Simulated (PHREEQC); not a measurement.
Part of a PHREEQC output (ion-association model, phreeqc.dat) (species under 1e-09 mol/kgw left out):

```
Initial solution 1.

-----------------------------Solution composition------------------------------

	Elements           Molality       Moles

	Cl                1.617e-01   1.617e-01
	Na                1.700e-03   1.700e-03
	Zn                8.000e-02   8.000e-02

----------------------------Description of solution----------------------------

                                       pH  =   5.068      Charge balance
                                       pe  =   4.000
    Specific Conductance (µS/cm,  20°C)  = 12399
                        Density (g/cm³)  =   1.00820
                               Volume (L)  =   1.00278
                        Activity of water  =   0.996
                 Ionic strength (mol/kgw)  =   2.261e-01
                       Mass of water (kg)  =   1.000e+00
                 Total alkalinity (eq/kg)  =  -1.422e-16
                       Temperature (°C)  =  20.00
                  Electrical balance (eq)  =   2.725e-14
 Percent error, 100*(Cat-|An|)/(Cat+|An|)  =   0.00
                               Iterations  =   7
                                  Total H  = 1.110125e+02
                                  Total O  = 5.550623e+01

----------------------------Distribution of species----------------------------

                                               Log       Log       Log    mole V
   Species          Molality    Activity  Molality  Activity     Gamma  cm³/mol

   H+              1.076e-05   8.546e-06    -4.968    -5.068    -0.100      0.00
   OH-             1.142e-09   7.978e-10    -8.942    -9.098    -0.156     -3.68
   H2O             5.551e+01   9.960e-01     1.744    -0.002     0.000     18.05
Cl            1.617e-01
   Cl-             1.535e-01   1.087e-01    -0.814    -0.964    -0.150     18.30
   ZnCl+           6.866e-03   4.881e-03    -2.163    -2.311    -0.148    -19.69
   ZnCl2           5.168e-04   5.444e-04    -3.287    -3.264     0.023    112.53
   ZnCl3-          9.060e-05   6.441e-05    -4.043    -4.191    -0.148     15.11
   ZnCl4-2         1.171e-05   3.371e-06    -4.932    -5.472    -0.541    146.71
   ZnOHCl          8.314e-06   8.758e-06    -5.080    -5.058     0.023     (0)
Na            1.700e-03
   Na+             1.700e-03   1.265e-03    -2.770    -2.898    -0.128     -1.16
Zn            8.000e-02
   Zn+2            7.250e-02   2.088e-02    -1.140    -1.680    -0.541    -24.15
   ZnCl+           6.866e-03   4.881e-03    -2.163    -2.311    -0.148    -19.69
   ZnCl2           5.168e-04   5.444e-04    -3.287    -3.264     0.023    112.53
   ZnCl3-          9.060e-05   6.441e-05    -4.043    -4.191    -0.148     15.11
   ZnCl4-2         1.171e-05   3.371e-06    -4.932    -5.472    -0.541    146.71
   ZnOHCl          8.314e-06   8.758e-06    -5.080    -5.058     0.023     (0)
   ZnOH+           2.440e-06   1.814e-06    -5.613    -5.741    -0.129     (0)
   Zn(OH)2         3.389e-09   3.570e-09    -8.470    -8.447     0.023     (0)

------------------------------Saturation indices-------------------------------

  Phase               SI** log IAP   log K(293 K,   1 atm)

  H2(g)           -18.18    -21.26   -3.09  H2
  H2O(g)           -1.64     -0.00    1.63  H2O
  Halite           -5.43     -3.86    1.57  NaCl
  O2(g)           -48.64    -51.50   -2.85  O2
  Zn(OH)2(e)       -3.05      8.45   11.50  Zn(OH)2

**For a gas, SI = log10(fugacity). Fugacity = pressure * phi / 1 atm.
  For ideal gases, phi = 1.
```

### Question
What share of the Cl does its main species hold, and what mean charge does dissolved Cl carry?

### Answer
Cl- holds 95 % of the Cl; over all its species the charge per Cl is -0.91.

Precipitation was switched off in this run. Species that the database lacks are ignored. Rows of some solids may be left out of the saturation table. The pe isn't typed and stays at its default of 4, so the indices of metals, sulfur and redox gases mean little. The printed conductance leaves out ions that have no diffusion coefficient in the database.
